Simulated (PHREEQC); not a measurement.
Part of a PHREEQC output (ion-association model, phreeqc.dat) (species under 1e-09 mol/kgw left out):

```
Initial solution 1.

-----------------------------Solution composition------------------------------

	Elements           Molality       Moles

	C(4)              4.400e-03   4.400e-03
	Cl                2.100e-02   2.100e-02
	K                 2.100e-02   2.100e-02
	Na                1.644e-01   1.644e-01
	P                 8.000e-02   8.000e-02

----------------------------Description of solution----------------------------

                                       pH  =   8.813      Charge balance
                                       pe  =   4.000
    Specific Conductance (µS/cm,  25°C)  = 13110
                        Density (g/cm³)  =   1.00877
                               Volume (L)  =   1.00448
                        Activity of water  =   0.995
                 Ionic strength (mol/kgw)  =   2.511e-01
                       Mass of water (kg)  =   1.000e+00
                 Total alkalinity (eq/kg)  =   8.440e-02
                       Total CO2 (mol/kg)  =   4.400e-03
                       Temperature (°C)  =  25.00
                  Electrical balance (eq)  =  -7.529e-12
 Percent error, 100*(Cat-|An|)/(Cat+|An|)  =  -0.00
                               Iterations  =  10
                                  Total H  = 1.110968e+02
                                  Total O  = 5.583942e+01

----------------------------Distribution of species----------------------------

                                               Log       Log       Log    mole V
   Species          Molality    Activity  Molality  Activity     Gamma  cm³/mol

   OH-             9.518e-06   6.552e-06    -5.021    -5.184    -0.162     -3.39
   H+              1.949e-09   1.537e-09    -8.710    -8.813    -0.103      0.00
   H2O             5.551e+01   9.952e-01     1.744    -0.002     0.000     18.07
C(4)          4.400e-03
   HCO3-           3.695e-03   2.706e-03    -2.432    -2.568    -0.135     25.70
   CO3-2           2.870e-04   8.254e-05    -3.542    -4.083    -0.541     -3.38
   NaCO3-          2.423e-04   1.789e-04    -3.616    -3.747    -0.132      0.59
   NaHCO3          1.671e-04   1.771e-04    -3.777    -3.752     0.025      1.80
   CO2             8.870e-06   9.398e-06    -5.052    -5.027     0.025     34.43
Cl            2.100e-02
   Cl-             2.100e-02   1.467e-02    -1.678    -1.833    -0.156     18.51
K             2.100e-02
   K+              2.026e-02   1.407e-02    -1.693    -1.852    -0.158      9.39
   KHPO4-          7.443e-04   5.451e-04    -3.128    -3.264    -0.135     38.84
Na            1.644e-01
   Na+             1.578e-01   1.164e-01    -0.802    -0.934    -0.132     -0.87
   NaHPO4-         6.159e-03   4.510e-03    -2.211    -2.346    -0.135     51.48
   NaCO3-          2.423e-04   1.789e-04    -3.616    -3.747    -0.132      0.59
   NaHCO3          1.671e-04   1.771e-04    -3.777    -3.752     0.025      1.80
P             8.000e-02
   HPO4-2          7.228e-02   1.987e-02    -1.141    -1.702    -0.561      8.48
   NaHPO4-         6.159e-03   4.510e-03    -2.211    -2.346    -0.135     51.48
   KHPO4-          7.443e-04   5.451e-04    -3.128    -3.264    -0.135     38.84
   H2PO4-          6.720e-04   4.921e-04    -3.173    -3.308    -0.135     33.93
   PO4-3           1.420e-04   5.828e-06    -3.848    -5.234    -1.387    -19.50

------------------------------Saturation indices-------------------------------

  Phase               SI** log IAP   log K(298 K,   1 atm)

  CO2(g)           -3.56     -5.03   -1.47  CO2
  H2(g)           -25.68    -28.78   -3.10  H2
  H2O(g)           -1.50     -0.00    1.50  H2O
  Halite           -4.34     -2.77    1.57  NaCl
  O2(g)           -31.94    -34.83   -2.89  O2
  Sylvite          -4.59     -3.69    0.90  KCl

**For a gas, SI = log10(fugacity). Fugacity = pressure * phi / 1 atm.
  For ideal gases, phi = 1.
```

What share of the C does its main species hold, and what mean charge does dissolved C carry?

HCO3- holds 84 % of the C; over all its species the charge per C is -1.03.

Precipitation was switched off in this run. Rows of some solids may be left out of the saturation table. The pe isn't typed and stays at its default of 4, so the indices of metals, sulfur and redox gases mean little.
